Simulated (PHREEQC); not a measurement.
PHREEQC input (ion-association model, wateq4f.dat):

```
SOLUTION_SPECIES
  PO4-3 + 3H+ = H3PO4  # constants of phreeqc.dat
    -log_k 21.721
    -delta_h -10.1 kJ
SOLUTION 1
  temp 30
  units mol/kgw
  pH 7 charge
  F 0.075
  P 0.013
  K 0.028
  Cl 0.002
END
```

Output:

```
Initial solution 1.

-----------------------------Solution composition------------------------------

	Elements           Molality       Moles

	Cl                2.000e-03   2.000e-03
	F                 7.500e-02   7.500e-02
	K                 2.800e-02   2.800e-02
	P                 1.300e-02   1.300e-02

----------------------------Description of solution----------------------------

                                       pH  =   2.674      Charge balance
                                       pe  =   4.000
                        Activity of water  =   0.998
                 Ionic strength (mol/kgw)  =   3.043e-02
                       Mass of water (kg)  =   1.000e+00
                 Total alkalinity (eq/kg)  =  -6.200e-02
                       Temperature (°C)  =  30.00
                  Electrical balance (eq)  =   1.738e-10
 Percent error, 100*(Cat-|An|)/(Cat+|An|)  =   0.00
                               Iterations  =   9
                                  Total H  = 1.111004e+02
                                  Total O  = 5.555822e+01

----------------------------Distribution of species----------------------------

                                               Log       Log       Log    mole V
   Species          Molality    Activity  Molality  Activity     Gamma  cm³/mol

   H+              2.428e-03   2.119e-03    -2.615    -2.674    -0.059      0.00
   OH-             8.096e-12   6.816e-12   -11.092   -11.166    -0.075     (0)
   H2O             5.551e+01   9.981e-01     1.744    -0.001     0.000     18.09
Cl            2.000e-03
   Cl-             2.000e-03   1.686e-03    -2.699    -2.773    -0.074     (0)
F             7.500e-02
   HF              4.505e-02   4.537e-02    -1.346    -1.343     0.003     (0)
   F-              1.548e-02   1.304e-02    -1.810    -1.885    -0.075     (0)
   H2F2            4.440e-03   4.472e-03    -2.353    -2.350     0.003     (0)
   HF2-            2.793e-03   2.352e-03    -2.554    -2.629    -0.075     (0)
H(0)          6.011e-17
   H2              3.006e-17   3.027e-17   -16.522   -16.519     0.003     (0)
K             2.800e-02
   K+              2.800e-02   2.360e-02    -1.553    -1.627    -0.074     (0)
   KHPO4-          1.407e-08   1.202e-08    -7.852    -7.920    -0.069     (0)
O(0)          0.000e+00
   O2              0.000e+00   0.000e+00   -57.760   -57.757     0.003     (0)
P             1.300e-02
   H2PO4-          1.015e-02   8.670e-03    -1.993    -2.062    -0.069     (0)
   H3PO4           2.848e-03   2.868e-03    -2.545    -2.542     0.003     (0)
   HPO4-2          4.963e-07   2.611e-07    -6.304    -6.583    -0.279     (0)
   KHPO4-          1.407e-08   1.202e-08    -7.852    -7.920    -0.069     (0)
   PO4-3           2.600e-16   6.130e-17   -15.585   -16.213    -0.628     (0)

------------------------------Saturation indices-------------------------------

  Phase               SI** log IAP   log K(303 K,   1 atm)

  H2(g)           -13.35    -16.52   -3.17  H2
  H2O(g)           -1.38     -0.00    1.38  H2O
  O2(g)           -54.83    -57.76   -2.93  O2

**For a gas, SI = log10(fugacity). Fugacity = pressure * phi / 1 atm.
  For ideal gases, phi = 1.
```

Precipitation was switched off in this run. wateq4f.dat counts part of the HF as a dimer, H2F2, which phreeqc.dat doesn't know; its constant is uncertain. H3PO4, which wateq4f.dat lacks, is added to it with the constant of phreeqc.dat. Rows of some solids may be left out of the saturation table. The pe isn't typed and stays at its default of 4, so the indices of metals, sulfur and redox gases mean little.
